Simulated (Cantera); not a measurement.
Input (Python, Cantera) and output of one run.

```python
import numpy as np
import cantera as ct

gas_names = """
    H HO2 H2 H2O H2O2 O OH O2 O3 Si SiH SiH2 SiH3 SiH4 SiO SiO2 Si2 Si3
""".split()
cond_names = """
    H2O(s) H2O(L) Si(cr) Si(L) SiO2(Lqz) SiO2(hqz) SiO2(L)
""".split()


# ... load() reads the species with a 1 bar reference pressure and builds the phases ...
atoms = {
    'SiO2': {'Si': 1, 'O': 2},
    'H2': {'H': 2},
    'H2O': {'H': 2, 'O': 1},
}
top_T = {}  # K; cautious upper limits of use, not melting points


# ... equilibrate(T, P, feed) seeds the gas with the atoms and calls Mixture.equilibrate('TP', solver="vcs", rtol=1e-11, max_steps=5000) ...
results = []
P = 380000  # Pa
for T in [1673, 1698, 1723, 1748, 1773, 1798, 1823, 1848, 1873, 1898, 1923, 1948]:
    for m in [3, 9.2, 28, 87, 270, 810, 2500]:
        feed = {'SiO2': 1, 'H2': m, 'H2O': 0.96}  # mol
        mix = equilibrate(T, P, feed)
        results.append((T, P, feed, dict(zip(mix.species_names, mix.species_moles))))

for T, P, feed, n in results:
    print(f"{T:7g} {feed['H2']:10.4g}  " + (" + ".join(c for c in cond_names if n.get(c, 0) > 1e-12) or "gas only"))
```

Output:

```
   1673          3  SiO2(hqz)
   1673        9.2  SiO2(hqz)
   1673         28  SiO2(hqz)
   1673         87  SiO2(hqz)
   1673        270  SiO2(hqz)
   1673        810  SiO2(hqz)
   1673       2500  SiO2(hqz)
   1698          3  SiO2(L)
   1698        9.2  SiO2(L)
   1698         28  SiO2(L)
   1698         87  SiO2(L)
   1698        270  SiO2(L)
   1698        810  SiO2(L)
   1698       2500  SiO2(L)
   1723          3  SiO2(L)
   1723        9.2  SiO2(L)
   1723         28  SiO2(L)
   1723         87  SiO2(L)
   1723        270  SiO2(L)
   1723        810  SiO2(L)
   1723       2500  SiO2(L)
   1748          3  SiO2(L)
   1748        9.2  SiO2(L)
   1748         28  SiO2(L)
   1748         87  SiO2(L)
   1748        270  SiO2(L)
   1748        810  SiO2(L)
   1748       2500  SiO2(L)
   1773          3  SiO2(L)
   1773        9.2  SiO2(L)
   1773         28  SiO2(L)
   1773         87  SiO2(L)
   1773        270  SiO2(L)
   1773        810  SiO2(L)
   1773       2500  gas only
   1798          3  SiO2(L)
   1798        9.2  SiO2(L)
   1798         28  SiO2(L)
   1798         87  SiO2(L)
   1798        270  SiO2(L)
   1798        810  SiO2(L)
   1798       2500  gas only
   1823          3  SiO2(L)
   1823        9.2  SiO2(L)
   1823         28  SiO2(L)
   1823         87  SiO2(L)
   1823        270  SiO2(L)
   1823        810  SiO2(L)
   1823       2500  gas only
   1848          3  SiO2(L)
   1848        9.2  SiO2(L)
   1848         28  SiO2(L)
   1848         87  SiO2(L)
   1848        270  SiO2(L)
   1848        810  SiO2(L)
   1848       2500  gas only
   1873          3  SiO2(L)
   1873        9.2  SiO2(L)
   1873         28  SiO2(L)
   1873         87  SiO2(L)
   1873        270  SiO2(L)
   1873        810  SiO2(L)
   1873       2500  gas only
   1898          3  SiO2(L)
   1898        9.2  SiO2(L)
   1898         28  SiO2(L)
   1898         87  SiO2(L)
   1898        270  SiO2(L)
   1898        810  gas only
   1898       2500  gas only
   1923          3  SiO2(L)
   1923        9.2  SiO2(L)
   1923         28  SiO2(L)
   1923         87  SiO2(L)
   1923        270  SiO2(L)
   1923        810  gas only
   1923       2500  gas only
   1948          3  SiO2(L)
   1948        9.2  SiO2(L)
   1948         28  SiO2(L)
   1948         87  SiO2(L)
   1948        270  SiO2(L)
   1948        810  gas only
   1948       2500  gas only
```

Method: chemical equilibrium by Gibbs-energy minimisation in Cantera with the NASA 1993 tables (ideal gas, pure condensed phases). The tables hold silica as quartz up to 1696 K and as liquid above; real silica turns to tridymite and cristobalite and melts near 1996 K. Gases not in the tables: Si(OH)4.
